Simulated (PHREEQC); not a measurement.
PHREEQC input (ion-association model, wateq4f.dat):

```
SOLUTION 1
  temp 15
  units mol/kgw
  pH 7 charge
  S(6) 0.04111
  Mn(2) 0.041
  Cl 0.092
  Zn 0.046
  Na 0.00022
END
```

Output:

```
Initial solution 1.

-----------------------------Solution composition------------------------------

	Elements           Molality       Moles

	Cl                9.200e-02   9.200e-02
	Mn(2)             4.100e-02   4.100e-02
	Na                2.200e-04   2.200e-04
	S(6)              4.111e-02   4.111e-02
	Zn                4.600e-02   4.600e-02

----------------------------Description of solution----------------------------

                                       pH  =   5.417      Charge balance
                                       pe  =   4.000
                        Activity of water  =   0.997
                 Ionic strength (mol/kgw)  =   2.092e-01
                       Mass of water (kg)  =   1.000e+00
                 Total alkalinity (eq/kg)  =   7.656e-15
                       Temperature (°C)  =  15.00
                  Electrical balance (eq)  =  -1.267e-11
 Percent error, 100*(Cat-|An|)/(Cat+|An|)  =  -0.00
                               Iterations  =  11
                                  Total H  = 1.110124e+02
                                  Total O  = 5.567066e+01

----------------------------Distribution of species----------------------------

                                               Log       Log       Log    mole V
   Species          Molality    Activity  Molality  Activity     Gamma  cm³/mol

   H+              4.791e-06   3.825e-06    -5.320    -5.417    -0.098      0.00
   OH-             1.662e-09   1.175e-09    -8.779    -8.930    -0.151     (0)
   H2O             5.551e+01   9.967e-01     1.744    -0.001     0.000     18.03
Cl            9.200e-02
   Cl-             8.685e-02   6.184e-02    -1.061    -1.209    -0.148     (0)
   MnCl+           3.368e-03   2.489e-03    -2.473    -2.604    -0.131     (0)
   ZnCl+           1.501e-03   1.078e-03    -2.824    -2.967    -0.144     (0)
   MnCl2           6.403e-05   6.719e-05    -4.194    -4.173     0.021     (0)
   ZnCl2           6.382e-05   6.697e-05    -4.195    -4.174     0.021     (0)
   ZnCl3-          6.078e-06   4.367e-06    -5.216    -5.360    -0.144     (0)
   ZnOHCl          5.199e-06   5.455e-06    -5.284    -5.263     0.021     (0)
   MnCl3-          1.548e-06   1.144e-06    -5.810    -5.941    -0.131     (0)
   ZnCl4-2         4.178e-07   1.247e-07    -6.379    -6.904    -0.525     (0)
H(0)          2.188e-22
   H2              1.094e-22   1.148e-22   -21.961   -21.940     0.021     (0)
Mn(2)         4.100e-02
   Mn+2            3.011e-02   9.882e-03    -1.521    -2.005    -0.484     (0)
   MnSO4           7.459e-03   7.827e-03    -2.127    -2.106     0.021     (0)
   MnCl+           3.368e-03   2.489e-03    -2.473    -2.604    -0.131     (0)
   MnCl2           6.403e-05   6.719e-05    -4.194    -4.173     0.021     (0)
   MnCl3-          1.548e-06   1.144e-06    -5.810    -5.941    -0.131     (0)
   MnOH+           3.853e-08   2.848e-08    -7.414    -7.545    -0.131     (0)
   Mn(OH)3-        3.750e-21   2.772e-21   -20.426   -20.557    -0.131     (0)
Na            2.200e-04
   Na+             2.145e-04   1.598e-04    -3.668    -3.796    -0.128     (0)
   NaSO4-          5.452e-06   4.070e-06    -5.263    -5.390    -0.127     (0)
O(0)          0.000e+00
   O2              0.000e+00   0.000e+00   -51.863   -51.842     0.021     (0)
S(6)          4.111e-02
   SO4-2           1.854e-02   5.426e-03    -1.732    -2.266    -0.534     (0)
   ZnSO4           1.144e-02   1.201e-02    -1.941    -1.921     0.021     (0)
   MnSO4           7.459e-03   7.827e-03    -2.127    -2.106     0.021     (0)
   Zn(SO4)2-2      1.830e-03   5.736e-04    -2.738    -3.241    -0.504     (0)
   NaSO4-          5.452e-06   4.070e-06    -5.263    -5.390    -0.127     (0)
   HSO4-           2.246e-06   1.637e-06    -5.649    -5.786    -0.137     (0)
Zn            4.600e-02
   Zn+2            3.115e-02   1.022e-02    -1.507    -1.990    -0.484     (0)
   ZnSO4           1.144e-02   1.201e-02    -1.941    -1.921     0.021     (0)
   Zn(SO4)2-2      1.830e-03   5.736e-04    -2.738    -3.241    -0.504     (0)
   ZnCl+           1.501e-03   1.078e-03    -2.824    -2.967    -0.144     (0)
   ZnCl2           6.382e-05   6.697e-05    -4.195    -4.174     0.021     (0)
   ZnCl3-          6.078e-06   4.367e-06    -5.216    -5.360    -0.144     (0)
   ZnOHCl          5.199e-06   5.455e-06    -5.284    -5.263     0.021     (0)
   ZnOH+           1.781e-06   1.333e-06    -5.749    -5.875    -0.126     (0)
   ZnCl4-2         4.178e-07   1.247e-07    -6.379    -6.904    -0.525     (0)
   Zn(OH)2         8.330e-09   8.741e-09    -8.079    -8.058     0.021     (0)
   Zn(OH)3-        9.627e-15   7.203e-15   -14.017   -14.142    -0.126     (0)
   Zn(OH)4-2       9.492e-22   2.975e-22   -21.023   -21.527    -0.504     (0)

------------------------------Saturation indices-------------------------------

  Phase               SI** log IAP   log K(288 K,   1 atm)

  Bianchite        -2.50     -4.26   -1.76  ZnSO4:6H2O
  Birnessite      -15.94     27.66   43.60  MnO2
  Goslarite        -2.22     -4.27   -2.04  ZnSO4:7H2O
  H2(g)           -18.83    -21.94   -3.11  H2
  H2O(g)           -1.78     -0.00    1.78  H2O
  Halite           -6.56     -5.01    1.56  NaCl
  Hausmannite     -18.27     45.32   63.59  Mn3O4
  Manganite        -7.10     18.24   25.34  MnOOH
  Mirabilite       -8.28     -9.87   -1.60  Na2SO4:10H2O
  MnCl2:4H2O       -6.70     -4.43    2.27  MnCl2:4H2O
  MnSO4            -7.33     -4.27    3.06  MnSO4
  Nsutite         -14.90     27.66   42.56  MnO2
  O2(g)           -49.03    -51.84   -2.81  O2
  Pyrochroite      -6.37      8.83   15.20  Mn(OH)2
  Pyrolusite      -15.37     27.66   43.04  MnO2
  Thenardite       -9.69     -9.86   -0.16  Na2SO4
  Zincite(c)       -2.85      8.84   11.70  ZnO
  Zincosite        -7.75     -4.26    3.50  ZnSO4
  Zn(OH)2-a        -3.61      8.84   12.45  Zn(OH)2
  Zn(OH)2-b        -2.91      8.84   11.75  Zn(OH)2
  Zn(OH)2-c        -3.36      8.84   12.20  Zn(OH)2
  Zn(OH)2-e        -2.66      8.84   11.50  Zn(OH)2
  Zn(OH)2-g        -2.87      8.84   11.71  Zn(OH)2
  Zn2(OH)2SO4      -2.91      4.59    7.50  Zn2(OH)2SO4
  Zn2(OH)3Cl       -4.14     11.06   15.20  Zn2(OH)3Cl
  Zn3O(SO4)2      -20.27      0.33   20.60  ZnO:2ZnSO4
  Zn4(OH)6SO4      -6.13     22.27   28.40  Zn4(OH)6SO4
  Zn5(OH)8Cl2      -7.54     30.96   38.50  Zn5(OH)8Cl2
  ZnCl2           -11.88     -4.41    7.47  ZnCl2
  ZnMetal         -36.68     -9.99   26.69  Zn
  ZnO(a)           -2.47      8.84   11.31  ZnO
  ZnSO4:H2O        -3.96     -4.26   -0.30  ZnSO4:H2O

**For a gas, SI = log10(fugacity). Fugacity = pressure * phi / 1 atm.
  For ideal gases, phi = 1.
```

This is a speciation only: nothing precipitates in the calculation. Rows of some solids may be left out of the saturation table. The pe isn't typed and stays at its default of 4, so the indices of metals, sulfur and redox gases mean little. Solids whose constants lack an enthalpy keep their 25 °C log K in the table.
